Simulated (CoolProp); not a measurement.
The fluid at 298.15 K and 4.11 MPa is throttled through a valve to 0.419 MPa with no heat exchange. The same conditions are run with several fluids, on thermodynamics alone (safety and materials aside).

The numbers come from the reference Helmholtz-energy equation of state of each fluid (n-perfluorohexane: Gao 2022; carbonyl sulfide: Lemmon 2006; n-pentane: Thol 2019; R22: Kamei 1995; diethyl ether: Thol 2014) in CoolProp.

```tsv
fluid	temperature change (K)	final phase	final density (kg/m³)
n-perfluorohexane	+1.0	liquid	1670
carbonyl sulfide	[?]	[?]	[?]
n-pentane	+1.4	liquid	[?]
R22	[?]	[?]	[?]
diethyl ether	[?]	liquid	707
```

Problem. Some entries are withheld; supply them.

Solution. 
- carbonyl sulfide, temperature change (K): -39.0
- carbonyl sulfide, final phase: two-phase, vapour fraction 0.181
- carbonyl sulfide, final density (kg/m³): 66.4
- n-pentane, final density (kg/m³): 620
- R22, temperature change (K): -30.2
- R22, final phase: two-phase, vapour fraction 0.174
- R22, final density (kg/m³): 96.8
- diethyl ether, temperature change (K): +1.2
